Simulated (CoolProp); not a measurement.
The fluid at 495 K and 16.2 MPa expands adiabatically to 2.62 MPa with isentropic efficiency 0.85. The same conditions are run with several fluids, on thermodynamics alone (safety and materials aside).

Computed with CoolProp (reference Helmholtz-energy equation of state of each fluid (R410A: Lemmon 2003; trans-2-butene: Lemmon 2005; hydrogen sulfide: Lemmon 2006; isopentane: Lemmon 2006; ethane: Bücker 2006)). Blends and air are pseudo-pure fits.

### Question
Rank R410A, trans-2-butene, hydrogen sulfide, isopentane, ethane by work (kJ/kg), highest first.

### Answer
ethane (162), hydrogen sulfide (112), R410A (60.8), trans-2-butene (47.7), isopentane (32.3)

```tsv
fluid	final temperature (K)	final phase	final density (kg/m³)
R410A	386.1	gas	68.8
trans-2-butene	403.6	gas	73.3
hydrogen sulfide	319.9	gas	41.4
isopentane	443.9	two-phase, vapour fraction 0.708	124
ethane	390.9	gas	26.5
```
